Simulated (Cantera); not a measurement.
Input (Python, Cantera) and output of one run.

```python
import numpy as np
import cantera as ct

gas_names = """
    C CF CF2 CF3 CF4 C2 C2F2 C2F4 C3 C4 C5 F F2
""".split()
cond_names = """
    C(gr)
""".split()


# ... load() reads the species with a 1 bar reference pressure and builds the phases ...
atoms = {
    'C2F6': {'C': 2, 'F': 6},
}
top_T = {'C(gr)': 4500}  # K; cautious upper limits of use, not melting points


# ... equilibrate(T, P, feed) seeds the gas with the atoms and calls Mixture.equilibrate('TP', solver="vcs", rtol=1e-11, max_steps=5000) ...
results = []
feed = {'C2F6': 1}  # mol
P = 19  # Pa
for T in [2073, 2123, 2173, 2223, 2273, 2323, 2373, 2423, 2473, 2523, 2573, 2623, 2673]:
    mix = equilibrate(T, P, feed)
    results.append((T, P, feed, dict(zip(mix.species_names, mix.species_moles))))

top = {s: max(r[3][s] / sum(r[3][g] for g in gas_names) for r in results) for s in gas_names}
cols = sorted((s for s in top if top[s] > 0.001), key=lambda s: -top[s])[:6]
seen = [c for c in cond_names if any(r[3].get(c, 0) > 1e-12 for r in results)]
print("log10 of partial pressures in bar; condensed amounts in mol")
print(f"{'T/K':>10s}" + "".join(f"{s[:9]:>10s}" for s in cols + seen))
for T, P, feed, n in results:
    ng = sum(n[g] for g in gas_names)
    print(f"{T:10.4g}" + "".join(f"{np.log10(max(n[s] / ng * P / 1e5, 1e-99)):10.3f}" for s in cols)
          + "".join(f"{n.get(c, 0):10.4g}" for c in seen))
```

It prints:

```
log10 of partial pressures in bar; condensed amounts in mol
       T/K         F       CF2        CF       CF4        C3         C     C(gr)
      2073    -3.919    -4.227    -6.102    -5.055    -9.804    -9.858    0.4937
      2123    -3.860    -4.322    -5.945    -5.570    -9.320    -9.433    0.7371
      2173    -3.819    -4.445    -5.813    -6.126    -8.857    -9.027    0.9917
      2223    -3.791    -4.584    -5.697    -6.701    -8.417    -8.640     1.215
      2273    -3.773    -4.733    -5.594    -7.281    -7.996    -8.270     1.391
      2323    -3.760    -4.887    -5.502    -7.858    -7.594    -7.917     1.519
      2373    -3.752    -5.042    -5.417    -8.428    -7.209    -7.578     1.604
      2423    -3.747    -5.198    -5.340    -8.986    -6.841    -7.253      1.65
      2473    -3.745    -5.352    -5.268    -9.532    -6.488    -6.942      1.66
      2523    -3.746    -5.505    -5.201   -10.064    -6.150    -6.643     1.628
      2573    -3.748    -5.657    -5.140   -10.586    -5.825    -6.355     1.536
      2623    -3.754    -5.810    -5.084   -11.101    -5.513    -6.079     1.344
      2673    -3.766    -5.969    -5.037   -11.620    -5.213    -5.813    0.9639
```

Equilibrium computed with Cantera from the NASA thermochemical tables; the gas is ideal and each condensed phase is pure. The feed counts by its element totals alone. Gases not in the tables: C2F6 and larger saturated fluorocarbons.
